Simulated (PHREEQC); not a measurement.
NaOH is added in steps, without added water, to 1 kg of water holding 5.2 mmol/kgw NH4Cl, 0.24 mmol/kgw Na2HPO4 and 0.64 mmol/kgw KCl, at 25 °C. Oxygen alone is held at its pressure in air (log pO2 = -0.68). The system is closed to CO2. Only these solids could form: Halite, Sylvite.

Base run: PHREEQC, ion-association model, phreeqc.dat. Each further column changes one thing. The table gives H2PO4- (mol/kgw).

```csv
NaOH added (mol),base,KCl replaced by (CH3)4NCl at the same molality,diluted 5-fold with water,KCl left out,no solid may form
0,7.45e-5,7.46e-5,1.61e-5,7.50e-5,7.45e-5
0.0003437,1.92e-5,1.92e-5,7.73e-7,1.95e-5,1.92e-5
0.001031,6.13e-6,6.14e-6,5.58e-8,6.23e-6,6.13e-6
0.001375,4.27e-6,4.27e-6,1.82e-8,4.34e-6,4.27e-6
0.001719,3.13e-6,3.13e-6,9.66e-9,3.18e-6,3.13e-6
0.002406,1.81e-6,1.81e-6,4.70e-9,1.84e-6,1.81e-6
0.00275,1.40e-6,1.40e-6,3.67e-9,1.42e-6,1.40e-6
0.003094,1.08e-6,1.08e-6,2.99e-9,1.09e-6,1.08e-6
0.003781,6.09e-7,6.09e-7,2.14e-9,6.19e-7,6.09e-7
0.004125,4.37e-7,4.37e-7,1.85e-9,4.44e-7,4.37e-7
0.004469,2.97e-7,2.97e-7,1.63e-9,3.01e-7,2.97e-7
0.005156,1.08e-7,1.08e-7,1.30e-9,1.09e-7,1.08e-7
0.0055,6.28e-8,6.28e-8,1.17e-9,6.34e-8,6.28e-8
```

 (CH3)4N+ isn't in the database: it is added as a free cation with an ion size of 4 Å. Solids allowed in the column 'KCl replaced by (CH3)4NCl at the same molality': Halite. Solids allowed in the column 'KCl left out': Halite.
